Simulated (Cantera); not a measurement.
Input (Python, Cantera) and output of one run.

```python
import numpy as np
import cantera as ct

gas_names = """
    Electron F F+ F- FO FO2 F2 F2O FS2F,fluorodisu N N+ N- NF NF2 NF3 NO NO+ NO2 NO2- NO3 NO3- N2 N2+
    N2- N2O N2O+ O O+ O- O2 O2+ O2- O3 S S+ S- SF SF+ SF- SF2 SF2+ SF2- SF3 SF3+ SF3- SF4 SF4+ SF4- SF5
    SF5+ SF5- SF6 SF6- SN SO SOF2 SO2 SO2F2 SO3 S2 S2F2,thiothiony S2O S8
""".split()
cond_names = """
    S(cr1) S(cr2) S(L)
""".split()


def load(file, names, dense=False):
    # The tables refer to 1 bar. Condensed volumes are neglected.
    table = {s.name: s for s in ct.Species.list_from_file(file)}
    out = []
    for n in names:
        d = dict(table[n].input_data)
        d["thermo"] = dict(d["thermo"], **{"reference-pressure": 1e5})
        if dense:
            d["equation-of-state"] = {"model": "constant-volume", "density": "1e6 g/cm^3"}
        out.append(ct.Species.from_dict(d))
    return out


gas = ct.Solution(thermo="ideal-gas", species=load("nasa_gas.yaml", gas_names))
cond = {s.name: ct.Solution(thermo="fixed-stoichiometry", species=[s], name=s.name)
        for s in load("nasa_condensed.yaml", cond_names, dense=True)}
atoms = {
    'NF3': {'N': 1, 'F': 3},
    'SO2': {'S': 1, 'O': 2},
    'O2': {'O': 2},
}
top_T = {}  # K; cautious upper limits of use, not melting points


def equilibrate(T, P, feed):
    n = {}
    for name, mol in feed.items():
        for a, k in atoms[name].items():
            n[a] = n.get(a, 0.0) + k * mol
    gas.TPX = T, P, n
    mass = sum(n.values()) * gas.mean_molecular_weight
    gas.equilibrate("TP")
    valid = [c for c in cond.values() if c.min_temp <= T <= top_T.get(c.name, c.max_temp)]
    mix = ct.Mixture([(gas, mass / gas.mean_molecular_weight)] + [(c, 0.0) for c in valid])
    mix.T, mix.P = T, P
    mix.equilibrate("TP", solver="vcs", rtol=1e-11, max_steps=5000)
    return mix


results = []
feed = {'NF3': 1, 'SO2': 0.22, 'O2': 0.36}  # mol
P = 81  # Pa
for T in [2500, 2750, 3000, 3250, 3500, 3750, 4000, 4250, 4500, 4750, 5000]:
    mix = equilibrate(T, P, feed)
    results.append((T, P, feed, dict(zip(mix.species_names, mix.species_moles))))

top = {s: max(r[3][s] / sum(r[3][g] for g in gas_names) for r in results) for s in gas_names}
cols = sorted((s for s in top if top[s] > 0.0001), key=lambda s: -top[s])[:7]
seen = [c for c in cond_names if any(r[3].get(c, 0) > 1e-12 for r in results)]
print("log10 of partial pressures in bar; condensed amounts in mol")
print(f"{'T/K':>10s}" + "".join(f"{s[:9]:>10s}" for s in cols + seen))
for T, P, feed, n in results:
    ng = sum(n[g] for g in gas_names)
    print(f"{T:10.4g}" + "".join(f"{np.log10(max(n[s] / ng * P / 1e5, 1e-99)):10.3f}" for s in cols)
          + "".join(f"{n.get(c, 0):10.4g}" for c in seen))
```

Output:

```
log10 of partial pressures in bar; condensed amounts in mol
       T/K         F         O         N        N2         S        O2       SO2
      2500    -3.256    -4.066    -8.555    -4.042    -5.379    -4.455    -4.727
      2750    -3.285    -3.813    -7.655    -4.070    -4.689    -4.921    -5.604
      3000    -3.299    -3.737    -6.897    -4.082    -4.486    -5.582    -6.980
      3250    -3.302    -3.722    -6.252    -4.084    -4.447    -6.239    -8.375
      3500    -3.303    -3.718    -5.699    -4.088    -4.440    -6.822    -9.619
      3750    -3.304    -3.718    -5.223    -4.100    -4.440    -7.334   -10.709
      4000    -3.307    -3.720    -4.815    -4.128    -4.442    -7.786   -11.671
      4250    -3.312    -3.725    -4.474    -4.191    -4.448    -8.191   -12.530
      4500    -3.320    -3.733    -4.203    -4.315    -4.457    -8.559   -13.307
      4750    -3.330    -3.743    -4.013    -4.531    -4.470    -8.893   -14.012
      5000    -3.338    -3.751    -3.904    -4.849    -4.483    -9.192   -14.648
```

Equilibrium computed with Cantera from the NASA thermochemical tables; the gas is ideal and each condensed phase is pure.
